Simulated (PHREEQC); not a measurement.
Predominance of Mn at 25 °C: total Mn 0.0001 mol/kgw, S(6) 0.0042, in an inert sodium salt; pH is set by adding NaOH or an inert acid, and the ionic strength runs from 0.018 to 0.42 mol/kgw over the map. No CO2 enters from the air. The second axis is log10 of total C(4) in mol/kgw; Mn is present as Mn(2), closed to oxygen. Solids allowed: Rhodochrosite, Pyrochroite. Others were left out.  Each point names the form that holds most of the Mn.

The numbers come from PHREEQC with the ion-association model, wateq4f.dat.

```
log total C(4) | pH from 2 to 12 in steps of 0.62
    -1 | 11111112222222222
  -1.5 | 11111112222222222
    -2 | 11111112222222223
  -2.5 | 11111111222222223
    -3 | 11111111222222223
  -3.5 | 11111111122222233
    -4 | 11111111112222233
  -4.5 | 11111111111113333
    -5 | 11111111111113333
  -5.5 | 11111111111113333
    -6 | 11111111111113333
  -6.5 | 11111111111113333
    -7 | 11111111111113333
```

Key: 1 = Mn+2, 2 = Rhodochrosite (solid), 3 = Pyrochroite (solid).

Phases and species missing from the database can't appear, and slow reactions may keep a real system off this map.
